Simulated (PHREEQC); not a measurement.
Brine: speciation

Solution (25 °C and 10 atm): 1.4 mol/kgw MgSO4, 0.041 mol/kgw SrCl2 and 0.68 mol/kgw LiCl. Closed to the air; pH follows from the charge balance.

The numbers come from PHREEQC with the Pitzer model, pitzer.dat.

Each row changes one thing in this solution. Precipitation was switched off in this run.

| case | MgOH+ (mol/kgw) | HSO4- (mol/kgw) | SI of Epsomite (MgSO4:7H2O) | SI of Hexahydrite (MgSO4:6H2O) |
|---|---|---|---|---|
| as made | 1.98e-6 | 1.60e-6 | -0.51 | -0.76 |
| LiCl from 0.68 to 3.4 mol/kgw | 4.65e-6 | 4.43e-6 | [?] | -0.51 |
| LiCl from 0.68 to 0.612 mol/kgw | [?] | [?] | -0.51 | -0.77 |
| MgSO4 from 1.4 to 2.1 mol/kgw | 2.61e-6 | 2.15e-6 | [?] | -0.47 |
| LiCl replaced by NaCl at the same molality | [?] | 1.42e-6 | -0.53 | -0.78 |

Some entries are withheld; supply them.


- LiCl from 0.68 to 3.4 mol/kgw, SI of Epsomite (MgSO4:7H2O): -0.35
- LiCl from 0.68 to 0.612 mol/kgw, MgOH+ (mol/kgw): 1.95e-6
- LiCl from 0.68 to 0.612 mol/kgw, HSO4- (mol/kgw): 1.56e-6
- MgSO4 from 1.4 to 2.1 mol/kgw, SI of Epsomite (MgSO4:7H2O): -0.24
- LiCl replaced by NaCl at the same molality, MgOH+ (mol/kgw): 1.88e-6

Some of these states are supersaturated (in Celestite, for instance).
